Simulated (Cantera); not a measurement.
Cantera with NASA thermochemical tables; ideal gases at 1 bar, condensed phases pure. Values are per mole of reaction as written; species without (g) are pure solids or liquids, kept so even where they would boil at 1 bar. TiC: taken at fixed stoichiometry.

C2H4(g) + 4 Ti + 2 CHCl3(g) → 6 HCl(g) + 4 TiC, with ΔH° = -1136.9 kJ and ΔS° = 284.9 J/K at 300 K.

### Question
How far is the shortcut ΔG° ≈ ΔH°(300 K) − T·ΔS°(300 K) from the full temperature-dependent value at 2148, 2173, 2198, 2223, 2248, 2273, 2298, 2323, 2348, 2373 K?

### Answer
```csv
T (K),shortcut (kJ),full (kJ),difference (kJ),difference in log10 K,condensed phases
2148,-1749.0,-1748.7,-0.3,0.01,"Ti(l), TiC(s)"
2173,-1756.1,-1754.6,-1.5,0.04,"Ti(l), TiC(s)"
2198,-1763.2,-1760.5,-2.8,0.07,"Ti(l), TiC(s)"
2223,-1770.3,-1766.3,-4.0,0.09,"Ti(l), TiC(s)"
2248,-1777.5,-1772.2,-5.3,0.12,"Ti(l), TiC(s)"
2273,-1784.6,-1778.0,-6.6,0.15,"Ti(l), TiC(s)"
2298,-1791.7,-1783.8,-7.9,0.18,"Ti(l), TiC(s)"
2323,-1798.8,-1789.6,-9.2,0.21,"Ti(l), TiC(s)"
2348,-1805.9,-1795.4,-10.5,0.23,"Ti(l), TiC(s)"
2373,-1813.1,-1801.2,-11.9,0.26,"Ti(l), TiC(s)"
```
The shortcut ignores heat capacities and the phase changes listed.
